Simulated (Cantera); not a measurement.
Standard-state values (1 bar) from the NASA 1993 polynomials, evaluated with Cantera. Values are per mole of reaction as written; species without (g) are pure solids or liquids, kept so even where they would boil at 1 bar.

H₂O₂(g) + CsCl = CsOH + HCl(g) + O(g), with ΔH° = 319.3 kJ and ΔS° = 111.1 J/K at 300 K.

How far is the shortcut ΔG° ≈ ΔH°(300 K) − T·ΔS°(300 K) from the full temperature-dependent value at 475, 525, 575, 625, 675, 725, 775 K?


```
T (K)  shortcut (kJ)  full (kJ)  difference (kJ)  difference in log10 K  condensed phases
-----  -------------  ---------  ---------------  ---------------------  ----------------
475            266.5      265.3              1.3                  -0.14  CsCl(s), CsOH(s)
525            261.0      258.6              2.4                  -0.24  CsCl(s), CsOH(s)
575            255.4      251.5              3.9                  -0.36  CsCl(s), CsOH(s)
625            249.9      244.0              5.9                  -0.49  CsCl(s), CsOH(l)
675            244.3      236.4              7.9                  -0.61  CsCl(s), CsOH(l)
725            238.8      228.7             10.1                  -0.73  CsCl(s), CsOH(l)
775            233.2      221.1             12.1                  -0.82  CsCl(s), CsOH(l)
```
The shortcut ignores heat capacities and the phase changes listed.
